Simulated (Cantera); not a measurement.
Cantera run:

```python
import numpy as np
import cantera as ct

gas_names = """
    O2 CO
""".split()
cond_names = """
    Ti(b) TiC(s) TiO(b) TiO2(ru) Ti2O3(b) Ti3O5(b) Ti4O7(s)
""".split()


# ... load() reads the species with a 1 bar reference pressure and builds the phases ...
species = {s.name: s for s in load("nasa_gas.yaml", gas_names) + load("nasa_condensed.yaml", cond_names)}
T = 1525
g = {n: (s.thermo.h(T) - T * s.thermo.s(T)) / (ct.gas_constant * T * np.log(10)) for n, s in species.items()}
valid = cond_names  # the entries whose range holds T


def stable(la, lb):
    # potentials (over RT ln 10) of the two non-metals from log10 p(O2) and log10 p(CO) in bar
    mu = {}
    mu["O"] = (g["O2"] + la) / 2
    mu["C"] = (g["CO"] + lb - 1 * mu["O"]) / 1
    cost = {}
    for n in valid:
        c = species[n].composition
        cost[n] = (g[n] - sum(c.get(e, 0) * m for e, m in mu.items())) / c["Ti"]
    return min(cost, key=cost.get)


results = []
for lb in [1, 0.2, -0.5, -1.3, -2.1, -2.8, -3.6, -4.4, -5.2, -5.9, -6.7, -7.5, -8.2, -9]:
    row = [stable(la, lb) for la in [-29, -27.3, -25.6, -23.9, -22.2, -20.5, -18.8, -17.1, -15.4, -13.6, -11.9, -10.2, -8.5, -6.8, -5.1, -3.4, -1.7, 0]]
    results.append(row)
    print(f"{lb:6.1f}  " + " ".join(f"{valid.index(n):x}" for n in row))
print("key: " + ", ".join(f"{i:x} {n}" for i, n in enumerate(valid)))
```

Output:

```
   1.0  1 1 1 1 1 1 1 1 6 3 3 3 3 3 3 3 3 3
   0.2  1 1 1 1 1 1 1 5 6 3 3 3 3 3 3 3 3 3
  -0.5  1 1 1 1 1 1 1 5 6 3 3 3 3 3 3 3 3 3
  -1.3  1 1 1 1 1 1 1 5 6 3 3 3 3 3 3 3 3 3
  -2.1  1 1 1 1 1 1 4 5 6 3 3 3 3 3 3 3 3 3
  -2.8  1 1 1 1 1 1 4 5 6 3 3 3 3 3 3 3 3 3
  -3.6  1 1 1 1 1 1 4 5 6 3 3 3 3 3 3 3 3 3
  -4.4  1 1 1 1 1 4 4 5 6 3 3 3 3 3 3 3 3 3
  -5.2  1 1 1 1 1 4 4 5 6 3 3 3 3 3 3 3 3 3
  -5.9  1 1 1 1 2 4 4 5 6 3 3 3 3 3 3 3 3 3
  -6.7  1 1 1 1 2 4 4 5 6 3 3 3 3 3 3 3 3 3
  -7.5  1 1 1 2 2 4 4 5 6 3 3 3 3 3 3 3 3 3
  -8.2  1 1 1 2 2 4 4 5 6 3 3 3 3 3 3 3 3 3
  -9.0  1 1 1 2 2 4 4 5 6 3 3 3 3 3 3 3 3 3
key: 0 Ti(b), 1 TiC(s), 2 TiO(b), 3 TiO2(ru), 4 Ti2O3(b), 5 Ti3O5(b), 6 Ti4O7(s)
```

Cantera with NASA thermochemical tables; ideal gases at 1 bar, condensed phases pure. TiC, TiO: taken at fixed stoichiometry. Not in the tables: Magnéli phases beyond Ti4O7, TiC-TiO solid solutions. Part of the grid cannot be reached: there another gas would pass 10 bar, or a non-metal would condense.
